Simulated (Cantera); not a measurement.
**CH4 + CO2 + N2 (carbon deposition, reforming and gasification)**

Feed: 1 mol CH4, 0.28 mol CO2, 0.5 mol N2, at 1.33 mbar.

Method: chemical equilibrium by Gibbs-energy minimisation in Cantera with the NASA 1993 tables (ideal gas, pure condensed phases). Candidate condensed phases: C, C6H6, C7H8, C8H18, H2O; 136 gas species. Kinetics and transport are ignored.

```json
[
 {"T (°C)": "477", "x H2": "0.657", "x CO": "0.145", "x N2": "0.168", "x CO2": "0.0157", "x H2O": "0.0116", "n C(graphite)": "0.796"},
 {"T (°C)": "502", "x H2": "0.655", "x CO": "0.163", "x N2": "0.166", "x CO2": "0.00810", "x H2O": "0.00644", "n C(graphite)": "0.760"},
 {"T (°C)": "527", "x H2": "0.654", "x CO": "0.173", "x N2": "0.165", "x CO2": "0.00394", "x H2O": "0.00353", "n C(graphite)": "0.740"},
 {"T (°C)": "552", "x H2": "0.653", "x CO": "0.178", "x N2": "0.164", "x CO2": "0.00190", "x H2O": "0.00196", "n C(graphite)": "0.730"},
 {"T (°C)": "577", "x H2": "0.653", "x CO": "0.180", "x N2": "0.164", "x CO2": "0.000935", "x H2O": "0.00111", "n C(graphite)": "0.725"},
 {"T (°C)": "602", "x H2": "0.653", "x CO": "0.182", "x N2": "0.164", "x CO2": "0.000473", "x H2O": "0.000645", "n C(graphite)": "0.723"},
 {"T (°C)": "627", "x H2": "0.653", "x CO": "0.182", "x N2": "0.164", "x CO2": "0.000247", "x H2O": "0.000385", "n C(graphite)": "0.721"},
 {"T (°C)": "652", "x H2": "0.653", "x CO": "0.183", "x N2": "0.163", "x CO2": "0.000134", "x H2O": "0.000236", "n C(graphite)": "0.721"},
 {"T (°C)": "677", "x H2": "0.653", "x CO": "0.183", "x N2": "0.163", "x CO2": "7.45e-5", "x H2O": "0.000149", "n C(graphite)": "0.720"}
]
```
x: gas mole fraction; n: condensed amount in mol.

From 477 °C to 677 °C the condensed part is C(graphite). The main C-bearing gas is CO throughout.
